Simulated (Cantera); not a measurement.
**Silicon oxide and oxynitride deposition: Si₂H₆ + NO**

Charge: 1 mol Si₂H₆, a varied amount of NO, equilibrated at 10.0 mbar.

These are equilibrium values from Cantera (NASA tables, ideal gas, pure condensed phases), not measurements of a reactor. Candidate condensed phases: H₂O, Si, SiO₂, Si₂N₂O, Si₃N₄; 35 gas species. The feed counts by its element totals alone. Mutual solubility and eutectic melting of coexisting phases are not modelled. The tables hold silica as quartz up to 1696 K and as liquid above; real silica turns to tridymite and cristobalite and melts near 1996 K. Equilibrium is a limit: real reactors are often held back by kinetics, nucleation or transport.

Q: Map the stable condensed phases over T = 702, 802, 902, 1002, 1102, 1202, 1302, 1402, 1502, 1602, 1702, 1802 °C and n(NO) in mol = 0.19, 0.35, 0.65, 1.2, 2.2, 4.1, 7.6, 14, 26.

A: 
```
T in °C \ n(NO) in mol
         0.19 0.35 0.65  1.2  2.2  4.1  7.6   14   26
   1802     A    A    A    A    B    B    B    B    B
   1702     A    A    A    A    B    B    B    B    B
   1602     A    A    A    A    B    B    B    B    B
   1502     A    A    C    C    B    B    B    B    B
   1402     C    C    C    C    D    B    B    B    B
   1302     C    C    C    C    D    B    B    B    B
   1202     C    E    E    E    D    B    B    B    B
   1102     E    E    E    E    D    B    B    B    B
   1002     E    E    E    E    D    B    B    B    B
    902     E    E    E    E    D    B    B    B    B
    802     E    E    E    E    D    B    B    B    B
    702     E    E    E    E    D    B    B    B    B
```
A: Si; B: SiO₂; C: Si + Si₂N₂O; D: SiO₂ + Si₂N₂O; E: Si + SiO₂ + Si₂N₂O.
